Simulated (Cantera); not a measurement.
Input (Python, Cantera):

```python
import numpy as np
import cantera as ct

gas = ct.Solution("gri30.yaml")


def delay(T, t_max=10):
    gas.TPX = T, 67000, {'C2H4': 1, 'O2': 6.12, 'N2': 23}
    reactor = ct.IdealGasConstPressureReactor(gas, clone=False)
    net = ct.ReactorNet([reactor])
    net.rtol, net.atol = 1e-8, 1e-16
    while net.time < t_max:
        t_old, T_old = net.time, reactor.T
        net.step()
        if reactor.T > T + 400:  # ignition: a rise of 400 K
            return t_old + (T + 400 - T_old) / (reactor.T - T_old) * (net.time - t_old)
    return np.nan


taus = []
for T in [1298, 1373, 1448, 1523, 1598, 1673, 1748, 1823, 1898, 1973]:
    taus.append(delay(T))
    print(f"T0 = {T:6g} K   tau = {taus[-1]:.4e} s")
```

Result:

```
T0 =   1298 K   tau = 1.7131e-04 s
T0 =   1373 K   tau = 1.1016e-04 s
T0 =   1448 K   tau = 7.7208e-05 s
T0 =   1523 K   tau = 5.7115e-05 s
T0 =   1598 K   tau = 4.3873e-05 s
T0 =   1673 K   tau = 3.4663e-05 s
T0 =   1748 K   tau = 2.7991e-05 s
T0 =   1823 K   tau = 2.3007e-05 s
T0 =   1898 K   tau = 1.9196e-05 s
T0 =   1973 K   tau = 1.6248e-05 s
```

Model: GRI-Mech 3.0 (53 species, 325 reactions), integrated in Cantera. GRI-Mech 3.0 was tuned for natural gas; its chemistry of ethylene as a main component is partial and can be far from experiment. Where the delays flatten at high temperature, the 400 K rule measures the pace of heat release, not the induction time.
